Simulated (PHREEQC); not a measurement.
Part of a PHREEQC output (ion-association model, phreeqc.dat) (species under 1e-09 mol/kgw left out):

```
Initial solution 1.

-----------------------------Solution composition------------------------------

	Elements           Molality       Moles

	C(4)              1.520e-01   1.520e-01
	K                 2.800e-01   2.800e-01
	Na                8.500e-02   8.500e-02

----------------------------Description of solution----------------------------

                                       pH  =  12.130      Charge balance
                                       pe  =   4.000
    Specific Conductance (µS/cm,  40°C)  = 46272
                        Density (g/cm³)  =   1.01261
                               Volume (L)  =   1.01033
                        Activity of water  =   0.991
                 Ionic strength (mol/kgw)  =   4.332e-01
                       Mass of water (kg)  =   1.000e+00
                 Total alkalinity (eq/kg)  =   3.650e-01
                       Total CO2 (mol/kg)  =   1.520e-01
                       Temperature (°C)  =  40.00
                  Electrical balance (eq)  =   8.480e-12
 Percent error, 100*(Cat-|An|)/(Cat+|An|)  =   0.00
                               Iterations  =   9
                                  Total H  = 1.110744e+02
                                  Total O  = 5.602368e+01

----------------------------Distribution of species----------------------------

                                               Log       Log       Log    mole V
   Species          Molality    Activity  Molality  Activity     Gamma  cm³/mol

   OH-             6.146e-02   3.916e-02    -1.211    -1.407    -0.196     -2.64
   H2O             5.551e+01   9.909e-01     1.744    -0.004     0.000     18.16
C(4)          1.520e-01
   CO3-2           1.099e-01   2.552e-02    -0.959    -1.593    -0.634     -2.30
   NaCO3-          4.164e-02   3.017e-02    -1.380    -1.520    -0.140      2.70
   HCO3-           4.538e-04   3.150e-04    -3.343    -3.502    -0.159     27.00
   NaHCO3          4.569e-06   5.048e-06    -5.340    -5.297     0.043      1.80
K             2.800e-01
   K+              2.800e-01   1.811e-01    -0.553    -0.742    -0.189      9.92
Na            8.500e-02
   Na+             4.335e-02   3.089e-02    -1.363    -1.510    -0.147     -0.11
   NaCO3-          4.164e-02   3.017e-02    -1.380    -1.520    -0.140      2.70
   NaHCO3          4.569e-06   5.048e-06    -5.340    -5.297     0.043      1.80

------------------------------Saturation indices-------------------------------

  Phase               SI** log IAP   log K(313 K,   1 atm)

  CO2(g)           -7.71     -9.33   -1.63  CO2
  H2(g)           -32.34    -35.47   -3.13  H2
  H2O(g)           -1.14     -0.00    1.14  H2O
  O2(g)           -13.85    -16.83   -2.98  O2

**For a gas, SI = log10(fugacity). Fugacity = pressure * phi / 1 atm.
  For ideal gases, phi = 1.
```

### Question
What share of the Na does its main species hold, and what mean charge does dissolved Na carry?

### Answer
Na+ holds 51 % of the Na; over all its species the charge per Na is 0.02.

Precipitation was switched off in this run. Complexes and solids missing from the database can't appear. At this temperature some constants are extrapolated from 25 °C, and those without enthalpy data are left unchanged. Rows of some solids may be left out of the saturation table. The pe isn't typed and stays at its default of 4, so the indices of metals, sulfur and redox gases mean little. Solids whose constants lack an enthalpy keep their 25 °C log K in the table.
